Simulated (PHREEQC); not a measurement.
Part of a PHREEQC output (ion-association model, wateq4f.dat) (species under 1e-09 mol/kgw left out):

```
Initial solution 1.

-----------------------------Solution composition------------------------------

	Elements           Molality       Moles

	Cl                2.436e-02   2.436e-02
	Na                1.220e-01   1.220e-01
	Ni                1.800e-04   1.800e-04
	S(6)              6.100e-02   6.100e-02
	Zn                1.200e-02   1.200e-02

----------------------------Description of solution----------------------------

                                       pH  =   6.015      Charge balance
                                       pe  =   4.000
                        Activity of water  =   0.997
                 Ionic strength (mol/kgw)  =   1.760e-01
                       Mass of water (kg)  =   1.000e+00
                 Total alkalinity (eq/kg)  =  -9.296e-17
                       Temperature (°C)  =  20.00
                  Electrical balance (eq)  =   1.181e-12
 Percent error, 100*(Cat-|An|)/(Cat+|An|)  =   0.00
                               Iterations  =   8
                                  Total H  = 1.110124e+02
                                  Total O  = 5.575022e+01

----------------------------Distribution of species----------------------------

                                               Log       Log       Log    mole V
   Species          Molality    Activity  Molality  Activity     Gamma  cm³/mol

   H+              1.202e-06   9.659e-07    -5.920    -6.015    -0.095      0.00
   OH-             9.742e-09   7.005e-09    -8.011    -8.155    -0.143     (0)
   H2O             5.551e+01   9.966e-01     1.744    -0.002     0.000     18.05
Cl            2.436e-02
   Cl-             2.427e-02   1.755e-02    -1.615    -1.756    -0.141     (0)
   ZnCl+           8.793e-05   6.416e-05    -4.056    -4.193    -0.137     (0)
   NiCl+           1.871e-06   1.410e-06    -5.728    -5.851    -0.123     (0)
   ZnCl2           1.110e-06   1.155e-06    -5.955    -5.937     0.018     (0)
   ZnOHCl          9.786e-07   1.019e-06    -6.009    -5.992     0.018     (0)
   NiCl2           8.631e-08   8.988e-08    -7.064    -7.046     0.018     (0)
   ZnCl3-          3.026e-08   2.207e-08    -7.519    -7.656    -0.137     (0)
Na            1.220e-01
   Na+             1.144e-01   8.605e-02    -0.942    -1.065    -0.124     (0)
   NaSO4-          7.597e-03   5.739e-03    -2.119    -2.241    -0.122     (0)
Ni            1.800e-04
   Ni+2            9.907e-05   3.198e-05    -4.004    -4.495    -0.491     (0)
   NiSO4           7.877e-05   8.203e-05    -4.104    -4.086     0.018     (0)
   NiCl+           1.871e-06   1.410e-06    -5.728    -5.851    -0.123     (0)
   Ni(SO4)2-2      1.960e-07   6.325e-08    -6.708    -7.199    -0.491     (0)
   NiCl2           8.631e-08   8.988e-08    -7.064    -7.046     0.018     (0)
   NiOH+           4.226e-09   3.185e-09    -8.374    -8.497    -0.123     (0)
S(6)          6.100e-02
   SO4-2           4.448e-02   1.374e-02    -1.352    -1.862    -0.510     (0)
   NaSO4-          7.597e-03   5.739e-03    -2.119    -2.241    -0.122     (0)
   ZnSO4           5.055e-03   5.264e-03    -2.296    -2.279     0.018     (0)
   Zn(SO4)2-2      1.895e-03   6.116e-04    -2.722    -3.214    -0.491     (0)
   NiSO4           7.877e-05   8.203e-05    -4.104    -4.086     0.018     (0)
   HSO4-           1.569e-06   1.160e-06    -5.804    -5.936    -0.131     (0)
   Ni(SO4)2-2      1.960e-07   6.325e-08    -6.708    -7.199    -0.491     (0)
Zn            1.200e-02
   ZnSO4           5.055e-03   5.264e-03    -2.296    -2.279     0.018     (0)
   Zn+2            4.958e-03   1.699e-03    -2.305    -2.770    -0.465     (0)
   Zn(SO4)2-2      1.895e-03   6.116e-04    -2.722    -3.214    -0.491     (0)
   ZnCl+           8.793e-05   6.416e-05    -4.056    -4.193    -0.137     (0)
   ZnOH+           1.734e-06   1.307e-06    -5.761    -5.884    -0.123     (0)
   ZnCl2           1.110e-06   1.155e-06    -5.955    -5.937     0.018     (0)
   ZnOHCl          9.786e-07   1.019e-06    -6.009    -5.992     0.018     (0)
   ZnCl3-          3.026e-08   2.207e-08    -7.519    -7.656    -0.137     (0)
   Zn(OH)2         2.187e-08   2.277e-08    -7.660    -7.643     0.018     (0)

------------------------------Saturation indices-------------------------------

  Phase               SI** log IAP   log K(293 K,   1 atm)

  Bianchite        -2.88     -4.64   -1.76  ZnSO4:6H2O
  Bunsenite        -5.22      7.53   12.75  NiO
  Goslarite        -2.64     -4.64   -2.00  ZnSO4:7H2O
  H2(g)           -20.03    -23.16   -3.13  H2
  H2O(g)           -1.64     -0.00    1.64  H2O
  Halite           -4.39     -2.82    1.57  NaCl
  Mirabilite       -2.66     -4.01   -1.35  Na2SO4:10H2O
  Morenosite       -3.97     -6.37   -2.40  NiSO4:7H2O
  Ni(OH)2          -2.89      7.53   10.42  Ni(OH)2
  Ni4(OH)6SO4     -15.76     16.24   32.00  Ni4(OH)6SO4
  O2(g)           -44.85    -47.71   -2.85  O2
  Retgersite       -4.31     -6.37   -2.05  NiSO4:6H2O
  Thenardite       -3.82     -3.99   -0.17  Na2SO4
  Zincite(c)       -2.15      9.26   11.41  ZnO
  Zincosite        -7.88     -4.63    3.25  ZnSO4
  Zn(OH)2-a        -3.19      9.26   12.45  Zn(OH)2
  Zn(OH)2-b        -2.49      9.26   11.75  Zn(OH)2
  Zn(OH)2-c        -2.94      9.26   12.20  Zn(OH)2
  Zn(OH)2-e        -2.24      9.26   11.50  Zn(OH)2
  Zn(OH)2-g        -2.45      9.26   11.71  Zn(OH)2
  Zn2(OH)2SO4      -2.87      4.63    7.50  Zn2(OH)2SO4
  Zn2(OH)3Cl       -4.45     10.75   15.20  Zn2(OH)3Cl
  Zn3O(SO4)2      -19.80     -0.00   19.80  ZnO:2ZnSO4
  Zn4(OH)6SO4      -5.26     23.14   28.40  Zn4(OH)6SO4
  Zn5(OH)8Cl2      -7.75     30.75   38.50  Zn5(OH)8Cl2
  ZnCl2           -13.53     -6.28    7.25  ZnCl2
  ZnMetal         -36.99    -10.77   26.22  Zn
  ZnO(a)           -2.05      9.26   11.31  ZnO
  ZnSO4:H2O        -4.20     -4.63   -0.44  ZnSO4:H2O

**For a gas, SI = log10(fugacity). Fugacity = pressure * phi / 1 atm.
  For ideal gases, phi = 1.
```

Question: What share of the S does its main species hold, and what mean charge does dissolved S carry?

Answer: SO4-2 holds 73 % of the S; over all its species the charge per S is -1.64.

No solid was allowed to form. Rows of some solids may be left out of the saturation table. The pe isn't typed and stays at its default of 4, so the indices of metals, sulfur and redox gases mean little.
